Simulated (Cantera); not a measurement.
What does this Cantera script print?

```python
import numpy as np
import cantera as ct

gas_names = """
    C CN CO CO2 C2 CCN CNC C2N2 C2O C3 C3O2 C4 C4N2 C5 N NCO NO NO2 NO3 N2 N2O O O2 O3 Si SiC SiC2 SiN
    SiO SiO2 Si2 Si2C Si2N Si3
""".split()
cond_names = """
    C(gr) Si(cr) Si(L) SiC(b) SiO2(Lqz) SiO2(hqz) SiO2(L) Si2N2O(s) Si3N4(a)
""".split()


def load(file, names, dense=False):
    # The tables refer to 1 bar. Condensed volumes are neglected.
    table = {s.name: s for s in ct.Species.list_from_file(file)}
    out = []
    for n in names:
        d = dict(table[n].input_data)
        d["thermo"] = dict(d["thermo"], **{"reference-pressure": 1e5})
        if dense:
            d["equation-of-state"] = {"model": "constant-volume", "density": "1e6 g/cm^3"}
        out.append(ct.Species.from_dict(d))
    return out


gas = ct.Solution(thermo="ideal-gas", species=load("nasa_gas.yaml", gas_names))
cond = {s.name: ct.Solution(thermo="fixed-stoichiometry", species=[s], name=s.name)
        for s in load("nasa_condensed.yaml", cond_names, dense=True)}
atoms = {
    'SiC': {'Si': 1, 'C': 1},
    'CO2': {'C': 1, 'O': 2},
    'N2': {'N': 2},
}
top_T = {'C(gr)': 4500, 'SiC(b)': 3050, 'Si2N2O(s)': 2100, 'Si3N4(a)': 2400}  # K; cautious upper limits of use, not melting points


def equilibrate(T, P, feed):
    n = {}
    for name, mol in feed.items():
        for a, k in atoms[name].items():
            n[a] = n.get(a, 0.0) + k * mol
    gas.TPX = T, P, n
    mass = sum(n.values()) * gas.mean_molecular_weight
    gas.equilibrate("TP")
    valid = [c for c in cond.values() if c.min_temp <= T <= top_T.get(c.name, c.max_temp)]
    mix = ct.Mixture([(gas, mass / gas.mean_molecular_weight)] + [(c, 0.0) for c in valid])
    mix.T, mix.P = T, P
    mix.equilibrate("TP", solver="vcs", rtol=1e-11, max_steps=5000)
    return mix


results = []
feed = {'SiC': 1, 'CO2': 0.028, 'N2': 16}  # mol
P = 56000  # Pa
for T in [973, 1073, 1173, 1273, 1373, 1473, 1573, 1673, 1773, 1873, 1973, 2073, 2173, 2273]:
    mix = equilibrate(T, P, feed)
    results.append((T, P, feed, dict(zip(mix.species_names, mix.species_moles))))

top = {s: max(r[3][s] / sum(r[3][g] for g in gas_names) for r in results) for s in gas_names}
cols = sorted((s for s in top if top[s] > 1e-06), key=lambda s: -top[s])[:5]
seen = [c for c in cond_names if any(r[3].get(c, 0) > 1e-12 for r in results)]
print("log10 of partial pressures in bar; condensed amounts in mol")
print(f"{'T/K':>10s}" + "".join(f"{s[:9]:>10s}" for s in cols + seen))
for T, P, feed, n in results:
    ng = sum(n[g] for g in gas_names)
    print(f"{T:10.4g}" + "".join(f"{np.log10(max(n[s] / ng * P / 1e5, 1e-99)):10.3f}" for s in cols)
          + "".join(f"{n.get(c, 0):10.4g}" for c in seen))
```

Output:

```
log10 of partial pressures in bar; condensed amounts in mol
       T/K        N2        CO       SiO        Si       SiN     C(gr)    SiC(b) Si2N2O(s)  Si3N4(a)
       973    -0.252   -10.350   -18.419   -23.784   -22.299     1.028         0     0.056     0.296
      1073    -0.252    -8.692   -15.484   -20.301   -19.214     1.028         0     0.056     0.296
      1173    -0.252    -7.322   -13.058   -17.416   -16.659     1.028         0     0.056     0.296
      1273    -0.252    -6.170   -11.020   -14.988   -14.510     1.028         0   0.05598     0.296
      1373    -0.252    -5.189    -9.284   -12.918   -12.679     1.028         0   0.05582    0.2961
      1473    -0.252    -4.344    -7.789   -11.133   -11.099     1.027         0   0.05476    0.2968
      1573    -0.252    -3.607    -6.488    -9.578    -9.724     1.021         0   0.04922    0.3005
      1673    -0.253    -2.879    -5.305    -8.253    -8.558   0.02638    0.9638   0.01803         0
      1773    -0.253    -2.732    -4.337    -7.002    -7.448         0    0.9749   0.00154  0.006914
      1873    -0.253    -2.755    -3.706    -5.925    -6.495         0    0.9776         0  0.005555
      1973    -0.253    -2.832    -3.317    -5.019    -5.702         0    0.9858         0         0
      2073    -0.253    -2.827    -3.335    -4.423    -5.207         0    0.9852         0         0
      2173    -0.253    -2.811    -3.391    -3.908    -4.784         0    0.9834         0         0
      2273    -0.254    -2.778    -3.544    -3.499    -4.459         0    0.9792         0         0
```

Method: chemical equilibrium by Gibbs-energy minimisation in Cantera with the NASA 1993 tables (ideal gas, pure condensed phases). N2 is the only nitrogen source here; it is nearly inert below about 1500 K, so the nitride shown seldom forms there in practice. Mutual solubility and eutectic melting of coexisting phases are not modelled. The tables' values for SiN are old estimates; treat these amounts as uncertain.
